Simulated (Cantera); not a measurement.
## Carbothermic reduction: SiO₂ + CO + H₂ + CH₄

Input: 1 mol SiO₂, 2.9 mol CO, 1.1 mol H₂, a varied amount of CH₄, at 0.0100 bar.

Cantera equilibrium calculation (NASA polynomials, part measured and part estimated; ideal gas, pure solids and liquids). Candidate condensed phases: C, C₆H₆, C₇H₈, C₈H₁₈, H₂O, Si, SiC, SiO₂; 123 gas species. Mutual solubility and eutectic melting of coexisting phases are not modelled. The tables hold silica as quartz up to 1696 K and as liquid above; real silica turns to tridymite and cristobalite and melts near 1996 K. Rates play no part.

Stable condensed phases:

```
T in °C \ n(CH₄) in mol
         0.43 0.59 0.81  1.1  1.6  2.1    3
   1225     A    A    A    A    A    A    B
   1175     A    A    A    A    A    A    B
   1125     C    C    C    C    C    D    D
   1075     C    C    C    C    C    C    C
   1025     C    C    C    C    C    C    C
    975     C    C    C    C    C    C    C
    925     C    C    C    C    C    C    C
    875     C    C    C    C    C    C    C
    825     C    C    C    C    C    C    C
    775     C    C    C    C    C    C    C
    725     C    C    C    C    C    C    C
```

A: SiC + SiO₂; B: C + SiC; C: C + SiO₂; D: C + SiC + SiO₂.
